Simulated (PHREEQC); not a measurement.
Synthetic water in mg/kgw, 20 °C, pH 6.28:

| constituent | mg/kgw |
|---|---|
| Na | 2120 |
| K | 557 |
| Ca | 492 |
| Mg | 217 |
| Cl | 4430 |
| S(6) as SO4 | 1020 |
| Alkalinity as HCO3 | 288 |
| B | 2.44 |
| Ba | 2.75 |
| Br | 70.3 |

Valence states are taken as typed.

All values are PHREEQC results (Pitzer model, pitzer.dat), not measurements.

### Question
The ionic strength comes out as 0.182 mol/kgw. What activity coefficients do Ca+2, Mg+2, Ba+2, K+, Br- get?

### Answer
Ca+2 0.30, Mg+2 0.31, Ba+2 0.28, K+ 0.74, Br- 0.73. Single-ion values are on the MacInnes scale.

No solid was allowed to form. Examples of supersaturated solids here: Barite. Others may be too. Species that the database lacks are ignored.
